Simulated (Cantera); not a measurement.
Standard-state values (1 bar) from the NASA 1993 polynomials, evaluated with Cantera. Values are per mole of reaction as written; species without (g) are pure solids or liquids, kept so even where they would boil at 1 bar. NbO: taken at fixed stoichiometry.

Q: Between 300 and 750 K, where is each reaction favourable under standard conditions?
- 4 NbO + 3 O2(g) ⇌ 2 Nb2O5

A: 
- 4 NbO + 3 O2(g) ⇌ 2 Nb2O5: ΔG° is -1963 kJ at 300 K and -1733 kJ at 750 K; it stays negative (K > 1). ΔH° is -2107 kJ and ΔS° -499 J/K at 750 K.
